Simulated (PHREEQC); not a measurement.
PHREEQC input (Pitzer model, pitzer.dat):

```
SOLUTION 1
  temp 25
  units mol/kgw
  pH 7 charge
  B 0.36
  S(6) 0.59
  Na 1.18
END
```

Output (species under 1e-10 mol/kgw left out):

```
Initial solution 1.

-----------------------------Solution composition------------------------------

	Elements           Molality       Moles

	B                 3.600e-01   3.600e-01
	Na                1.180e+00   1.180e+00
	S(6)              5.900e-01   5.900e-01

----------------------------Description of solution----------------------------

                                       pH  =   4.632      Charge balance
                                       pe  =   4.000
    Specific Conductance (µS/cm,  25°C)  = 61106
                        Density (g/cm³)  =   1.07442
                               Volume (L)  =   1.02945
                        Activity of water  =   0.973
                 Ionic strength (mol/kgw)  =   1.770e+00
                       Mass of water (kg)  =   1.000e+00
                 Total alkalinity (eq/kg)  =   7.217e-12
                       Temperature (°C)  =  25.00
                  Electrical balance (eq)  =  -2.802e-09
 Percent error, 100*(Cat-|An|)/(Cat+|An|)  =  -0.00
                               Iterations  =  14
                         Gamma iterations  =   4
                      Osmotic coefficient  =   0.70574
                         Density of water  =   0.99704
                                  Total H  = 1.120918e+02
                                  Total O  = 5.894588e+01

----------------------------Distribution of species----------------------------

                                                    MacInnes  MacInnes
                                MacInnes       Log       Log       Log    mole V
   Species          Molality    Activity  Molality  Activity     Gamma  cm³/mol

   H+              5.042e-05   2.335e-05    -4.297    -4.632    -0.334      0.00
   OH-             8.108e-10   4.219e-10    -9.091    -9.375    -0.284     -0.95
   H2O             5.551e+01   9.733e-01     1.744    -0.012     0.000     18.07
B             3.600e-01
   B(OH)3          3.594e-01   3.015e-01    -0.444    -0.521    -0.076     39.23
   B3O3(OH)4-      1.778e-04   3.674e-05    -3.750    -4.435    -0.685     (0)
   B(OH)4-         2.015e-05   7.249e-06    -4.696    -5.140    -0.444     (0)
   B4O5(OH)4-2     5.109e-08   1.208e-09    -7.292    -8.918    -1.626     (0)
Na            1.180e+00
   Na+             1.180e+00   5.856e-01     0.072    -0.232    -0.304      0.05
S(6)          5.900e-01
   SO4-2           5.899e-01   3.399e-02    -0.229    -1.469    -1.239     20.88
   HSO4-           1.476e-04   7.560e-05    -3.831    -4.121    -0.291     41.35

------------------------------Saturation indices-------------------------------

  Phase               SI** log IAP   log K(298 K,   1 atm)

  Borax            -5.81      6.66   12.46  Na2(B4O5(OH)4):8H2O
  Boric_acid,s     -0.49     -0.52   -0.03  B(OH)3
  H2O(g)           -1.51     -0.01    1.50  H2O
  Mirabilite       -0.81     -2.05   -1.24  Na2SO4:10H2O
  NaB5O8:5H2O      -4.08      1.82    5.89  NaB5O8:5H2O
  NaBO2:4H2O       -5.72      3.84    9.57  NaBO2:4H2O
  Thenardite       -1.63     -1.93   -0.30  Na2SO4

**For a gas, SI = log10(fugacity). Fugacity = pressure * phi / 1 atm.
  For ideal gases, phi = 1.
```

Precipitation was switched off in this run. Complexes and solids missing from the database can't appear. In brines, pH and single-ion activities rest on the MacInnes convention. Rows of some solids may be left out of the saturation table. The pe isn't typed and stays at its default of 4, so the indices of metals, sulfur and redox gases mean little.
